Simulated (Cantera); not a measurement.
Input: 1 mol SiC, 0.1 mol CO₂, 310 mol N₂, held at 10.0 mbar.

Equilibrium computed with Cantera from the NASA thermochemical tables; the gas is ideal and each condensed phase is pure. Candidate condensed phases: C, Si, SiC, SiO₂, Si₂N₂O, Si₃N₄; 34 gas species. N₂ is the only nitrogen source here; it is nearly inert below about 1500 K, so the nitride shown seldom forms there in practice. Mutual solubility and eutectic melting of coexisting phases are not modelled. Kinetics and transport are ignored.

**Question.** Which condensed phases are stable at each of these points (T (K)): 975, 1050, 1125, 1200, 1275, 1350, 1425, 1500, 1575, 1650, 1725?

**Answer.** 
```tsv
T (K)	condensed phases	Si condensed (%)
975	C(graphite) + Si₂N₂O(s) + Si₃N₄(s)	100.0
1050	C(graphite) + Si₂N₂O(s) + Si₃N₄(s)	100.0
1125	C(graphite) + Si₂N₂O(s) + Si₃N₄(s)	100.0
1200	C(graphite) + Si₂N₂O(s) + Si₃N₄(s)	100.0
1275	C(graphite) + Si₂N₂O(s) + Si₃N₄(s)	100.0
1350	C(graphite) + Si₂N₂O(s) + Si₃N₄(s)	100.0
1425	SiC(s) + Si₂N₂O(s)	99.9
1500	SiC(s) + Si₂N₂O(s)	99.5
1575	SiC(s) + Si₃N₄(s)	97.4
1650	SiC(s)	94.9
1725	SiC(s)	94.8
```

From 975 K to 1350 K the condensed part is C(graphite) + Si₂N₂O(s) + Si₃N₄(s). From 1425 K to 1500 K the condensed part is SiC(s) + Si₂N₂O(s). At 1575 K the condensed part is SiC(s) + Si₃N₄(s). From 1650 K to 1725 K the condensed part is SiC(s).
